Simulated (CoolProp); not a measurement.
Isopentane at 293.15 K and 0.0176 MPa is throttled through a valve to 0.0103 MPa with no heat exchange. Each further row changes one setting.

The numbers come from the reference Helmholtz-energy equation of state, Lemmon 2006 in CoolProp. It is a short technical equation, of lower accuracy than the large ones.

```tsv
case	temperature change (K)	final density (kg/m³)
as stated	-0.2	0.307
outlet pressure 0.00309 MPa	-0.5	0.0917
outlet pressure 0.0134 MPa	-0.1	0.399
```
